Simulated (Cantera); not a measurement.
Mixture: C₂H₄ : O₂ : N₂ = 1 : 2.73 : 10.3 (molar parts), at 9.80 bar, adiabatic and at constant pressure. Ignition delay is the time to a rise of 400 K.

Computed with Cantera and GRI-Mech 3.0 (53 species, 325 reactions). GRI-Mech 3.0 was tuned for natural gas; its chemistry of ethylene as a main component is partial and can be far from experiment.

Question: What does this change do: 0.93 parts H2 added?

Answer: 
| quantity | before | after |
|---|---|---|
| delay at 1150 K | 3.31 ms | 0.535 ms |
| delay at 1300 K | 95.7 µs | 26.0 µs |
| delay at 1450 K | 8.55 µs | 4.06 µs |
| delay at 1600 K | 3.04 µs | 1.81 µs |
| delay at 1750 K | 1.66 µs | 1.11 µs |
| apparent activation energy between 1600 and 1750 K | 94 kJ/mol | 76 kJ/mol |
Where the delays flatten at high temperature, the 400 K rule measures the pace of heat release, not the induction time.
